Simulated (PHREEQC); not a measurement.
Spent oxide etchant: speciation

Make-up at 25 °C: 22 mmol/kgw HF, 29 mmol/kgw (NH4)2SiF6 and 0.38 mmol/kgw H2SO4. Closed to the air; pH follows from the charge balance.

All values are PHREEQC results (ion-association model, phreeqc.dat), not measurements.

Question: Give the saturation index SI = log(IAP/K) of Quartz (SiO2), Chalcedony (SiO2), SiO2(a) (SiO2), before anything precipitates. Which could form?

Answer: Quartz -3.41; Chalcedony -3.84; SiO2(a) -4.68. All of them are undersaturated. (pH 2.40.)

SiF6-2 is the database's only silicon fluoride.
